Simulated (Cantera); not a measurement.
A Cantera script and its output.

```python
import numpy as np
import cantera as ct

gas = ct.Solution("gri30.yaml")


def delay(T, t_max=10):
    gas.TPX = T, 101325, {'C2H4': 1, 'O2': 1.5, 'N2': 6}
    reactor = ct.IdealGasReactor(gas, clone=False)
    net = ct.ReactorNet([reactor])
    net.rtol, net.atol = 1e-8, 1e-16
    while net.time < t_max:
        t_old, T_old = net.time, reactor.T
        net.step()
        if reactor.T > T + 400:  # ignition: a rise of 400 K
            return t_old + (T + 400 - T_old) / (reactor.T - T_old) * (net.time - t_old)
    return np.nan


taus = []
for T in [1000, 1100, 1200, 1300, 1400, 1500, 1600]:
    taus.append(delay(T))
    print(f"T0 = {T:6g} K   tau = {taus[-1]:.4e} s")
```

Result:

```
T0 =   1000 K   tau = 2.9301e-01 s
T0 =   1100 K   tau = 1.0930e-02 s
T0 =   1200 K   tau = 5.8361e-04 s
T0 =   1300 K   tau = 1.0160e-04 s
T0 =   1400 K   tau = 4.4328e-05 s
T0 =   1500 K   tau = 2.6088e-05 s
T0 =   1600 K   tau = 1.7548e-05 s
```

Computed with Cantera and GRI-Mech 3.0 (53 species, 325 reactions). GRI-Mech 3.0 was tuned for natural gas; its chemistry of ethylene as a main component is partial and can be far from experiment.
